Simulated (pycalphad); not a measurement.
CALPHAD calculation (pycalphad, COST 507 light-alloy database (1999)), 1 atm. The data set is of 1999 and partly superseded. Phase fractions are per mole of atoms.

**Question.** Give the equilibrium state of Al-7.673N (wt.%) at 1077 °C.

**Answer.** LIQUID, fraction 0.725, with 0.03 N wt.%; ALN, fraction 0.275, with 34.2 N wt.%.

**Question.** Give the equilibrium state of Al-7.673N (wt.%) at 377 °C.

**Answer.** 
```
T = 650.00 K, P = 101325 Pa, N = 1 mol of atoms
G = -62663 J/mol, H = -35179 J/mol, S = 42.28 J/(mol K)  (SER reference)
chemical potentials (J/mol): Al -22376, N -314314
phase             fraction      x(Al)       x(N)
FCC_A1              0.7240     1.0000      1e-14
ALN                 0.2760     0.5000     0.5000
```

Database names, with the compositions (at.%) that they take in these runs: ALN: Al 50 N 50. FCC_A1 is fcc.
